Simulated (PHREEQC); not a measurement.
Part of a PHREEQC output (ion-association model, wateq4f.dat) (species under 1e-09 mol/kgw left out):

```
Initial solution 1.

-----------------------------Solution composition------------------------------

	Elements           Molality       Moles

	C(4)              3.100e-04   3.100e-04
	K                 1.200e-02   1.200e-02
	Si                3.700e-06   3.700e-06

----------------------------Description of solution----------------------------

                                       pH  =  12.175      Charge balance
                                       pe  =   4.000
                        Activity of water  =   1.000
                 Ionic strength (mol/kgw)  =   1.231e-02
                       Mass of water (kg)  =   1.000e+00
                 Total alkalinity (eq/kg)  =   1.200e-02
                       Total CO2 (mol/kg)  =   3.100e-04
                       Temperature (°C)  =  20.00
                  Electrical balance (eq)  =  -1.388e-14
 Percent error, 100*(Cat-|An|)/(Cat+|An|)  =  -0.00
                               Iterations  =  10
                                  Total H  = 1.110238e+02
                                  Total O  = 5.551854e+01

----------------------------Distribution of species----------------------------

                                               Log       Log       Log    mole V
   Species          Molality    Activity  Molality  Activity     Gamma  cm³/mol

   OH-             1.138e-02   1.015e-02    -1.944    -1.994    -0.050     (0)
   H2O             5.551e+01   9.996e-01     1.744    -0.000     0.000     18.05
C(4)          3.100e-04
   CO3-2           3.065e-04   1.990e-04    -3.514    -3.701    -0.188     (0)
   HCO3-           3.520e-06   3.160e-06    -5.453    -5.500    -0.047     (0)
K             1.200e-02
   K+              1.200e-02   1.071e-02    -1.921    -1.970    -0.050     (0)
Si            3.700e-06
   H3SiO4-         3.349e-06   2.992e-06    -5.475    -5.524    -0.049     (0)
   H2SiO4-2        3.351e-07   2.176e-07    -6.475    -6.662    -0.188     (0)
   H4SiO4          1.619e-08   1.624e-08    -7.791    -7.789     0.001     (0)

------------------------------Saturation indices-------------------------------

  Phase               SI** log IAP   log K(293 K,   1 atm)

  Chalcedony       -4.18     -7.79   -3.61  SiO2
  CO2(g)           -9.89    -11.29   -1.41  CO2
  Cristobalite     -4.13     -7.79   -3.66  SiO2
  H2(g)           -32.35    -35.48   -3.13  H2
  H2O(g)           -1.64     -0.00    1.64  H2O
  O2(g)           -20.21    -23.07   -2.85  O2
  Quartz           -3.73     -7.79   -4.06  SiO2
  Silicagel        -4.72     -7.79   -3.07  SiO2
  SiO2(a)          -5.04     -7.79   -2.75  SiO2

**For a gas, SI = log10(fugacity). Fugacity = pressure * phi / 1 atm.
  For ideal gases, phi = 1.
```

Q: What share of the C does its main species hold, and what mean charge does dissolved C carry?

A: CO3-2 holds 99 % of the C; over all its species the charge per C is -1.99.

No solid was allowed to form. Rows of some solids may be left out of the saturation table. The pe isn't typed and stays at its default of 4, so the indices of metals, sulfur and redox gases mean little.
